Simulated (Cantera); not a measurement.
Input (Python, Cantera) and output of one run.

```python
import numpy as np
import cantera as ct

gas_names = """
    NO2 O NO O3
""".split()
cond_names = """
    Cr2O3(s) Cr2O3(L) CrN(s) Cr2N(s) Cr(cr) Cr(L)
""".split()


# ... load() reads the species with a 1 bar reference pressure and builds the phases ...
species = {s.name: s for s in load("nasa_gas.yaml", gas_names) + load("nasa_condensed.yaml", cond_names)}
# Each term lists the table entries of one substance; the one whose range holds T is used.
reactions = {
    '2 NO2(g) + Cr2O3 = 2 CrN + 7 O(g)':
        [(-2, ['NO2']), (-1, ['Cr2O3(s)', 'Cr2O3(L)']), (2, ['CrN(s)']), (7, ['O'])],
    'Cr2N + NO2(g) = 2 NO(g) + 2 Cr':
        [(-1, ['Cr2N(s)']), (-1, ['NO2']), (2, ['NO']), (2, ['Cr(cr)', 'Cr(L)'])],
    '2 Cr2N + O3(g) = 2 CrN + Cr2O3':
        [(-2, ['Cr2N(s)']), (-1, ['O3']), (2, ['CrN(s)']), (1, ['Cr2O3(s)', 'Cr2O3(L)'])],
}


def pick(names, T):
    return next(species[n] for n in names if species[n].thermo.min_temp <= T <= species[n].thermo.max_temp)


results = []
for label, terms in reactions.items():
    print(label)
    print("     T/K   dH/kJ  dS/(J/K)   dG/kJ   log10 K")
    for T in [300, 573, 623, 673, 723, 773, 823, 873]:
        used = [(nu, pick(names, T)) for nu, names in terms]
        dH = sum(nu * s.thermo.h(T) for nu, s in used) / 1e6
        dS = sum(nu * s.thermo.s(T) for nu, s in used) / 1e3
        dG = dH - T * dS / 1e3
        logK = -dG * 1e6 / (ct.gas_constant * T * np.log(10))
        results.append((label, T, dH, dS, dG, logK, [s.name for _, s in used]))
        print(f"{T:8g} {dH:8.1f} {dS:8.1f} {dG:8.1f} {logK:8.2f}")
```

It prints:

```
2 NO2(g) + Cr2O3 = 2 CrN + 7 O(g)
     T/K   dH/kJ  dS/(J/K)   dG/kJ   log10 K
     300   2576.4    642.1   2383.8  -415.05
     573   2590.0    675.1   2203.2  -200.84
     623   2591.8    678.1   2169.4  -181.89
     673   2593.5    680.6   2135.4  -165.74
     723   2594.9    682.7   2101.3  -151.81
     773   2596.3    684.5   2067.1  -139.68
     823   2597.5    686.1   2032.9  -129.02
     873   2598.7    687.5   1998.5  -119.58
Cr2N + NO2(g) = 2 NO(g) + 2 Cr
     T/K   dH/kJ  dS/(J/K)   dG/kJ   log10 K
     300    273.9    163.7    224.8   -39.14
     573    272.9    161.6    180.3   -16.43
     623    272.5    160.9    172.2   -14.44
     673    272.0    160.2    164.2   -12.74
     723    271.5    159.6    156.2   -11.28
     773    271.0    158.9    148.2   -10.01
     823    270.5    158.2    140.3    -8.90
     873    269.9    157.5    132.4    -7.92
2 Cr2N + O3(g) = 2 CrN + Cr2O3
     T/K   dH/kJ  dS/(J/K)   dG/kJ   log10 K
     300  -1260.3   -214.3  -1196.0   208.24
     573  -1254.2   -198.3  -1140.5   103.97
     623  -1253.7   -197.5  -1130.6    94.79
     673  -1253.2   -196.8  -1120.7    86.98
     723  -1252.8   -196.3  -1110.9    80.26
     773  -1252.5   -195.8  -1101.1    74.41
     823  -1252.3   -195.5  -1091.3    69.26
     873  -1252.1   -195.4  -1081.6    64.71
```

Source: NASA polynomial tables (part measured, part estimated), evaluated in Cantera. Condensed species are held in their standard states even where they would react or evaporate.
